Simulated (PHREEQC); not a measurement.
PHREEQC input (Pitzer model, pitzer.dat):

```
SOLUTION 1
  temp 20
  units mol/kgw
  pH 7 charge
  Cl 5.6
  Mg 2.2
END
```

Output:

```
Initial solution 1.

-----------------------------Solution composition------------------------------

	Elements           Molality       Moles

	Cl                5.600e+00   5.600e+00
	Mg                2.200e+00   2.200e+00

----------------------------Description of solution----------------------------

                                       pH  =  -1.207      Charge balance
                                       pe  =   4.000
    Specific Conductance (µS/cm,  20°C)  = 224854
                        Density (g/cm³)  =   1.16273
                               Volume (L)  =   1.07783
                        Activity of water  =   0.734
                 Ionic strength (mol/kgw)  =   7.800e+00
                       Mass of water (kg)  =   1.000e+00
                 Total alkalinity (eq/kg)  =  -1.200e+00
                       Temperature (°C)  =  20.00
                  Electrical balance (eq)  =   3.032e-12
 Percent error, 100*(Cat-|An|)/(Cat+|An|)  =   0.00
                               Iterations  =  18
                         Gamma iterations  =   5
                      Osmotic coefficient  =   1.91037
                         Density of water  =   0.99820
                                  Total H  = 1.122124e+02
                                  Total O  = 5.550622e+01

----------------------------Distribution of species----------------------------

                                                    MacInnes  MacInnes
                                MacInnes       Log       Log       Log    mole V
   Species          Molality    Activity  Molality  Activity     Gamma  cm³/mol

   H+              1.200e+00   1.610e+01     0.079     1.207     1.128      0.00
   OH-             1.039e-14   3.119e-16   -13.983   -15.506    -1.523      6.66
   H2O             5.551e+01   7.336e-01     1.744    -0.135     0.000     18.05
Cl            5.600e+00
   Cl-             5.600e+00   3.636e+00     0.748     0.561    -0.188     20.23
Mg            2.200e+00
   Mg+2            2.200e+00   5.268e+01     0.342     1.722     1.379    -16.93
   MgOH+           1.522e-12   2.391e-12   -11.818   -11.621     0.196     (0)

------------------------------Saturation indices-------------------------------

  Phase               SI** log IAP   log K(293 K,   1 atm)

  Bischofite       -2.62      2.04    4.65  MgCl2:6H2O
  Brucite         -18.35    -29.29  -10.94  Mg(OH)2
  H2O(g)           -1.77     -0.13    1.63  H2O
  MgCl2_2H2O      -12.41      2.57   14.98  MgCl2:2H2O
  MgCl2_4H2O       -4.77      2.30    7.08  MgCl2:4H2O

**For a gas, SI = log10(fugacity). Fugacity = pressure * phi / 1 atm.
  For ideal gases, phi = 1.
```

Precipitation was switched off in this run. In brines, pH and single-ion activities rest on the MacInnes convention. Rows of some solids may be left out of the saturation table. The pe isn't typed and stays at its default of 4, so the indices of metals, sulfur and redox gases mean little.
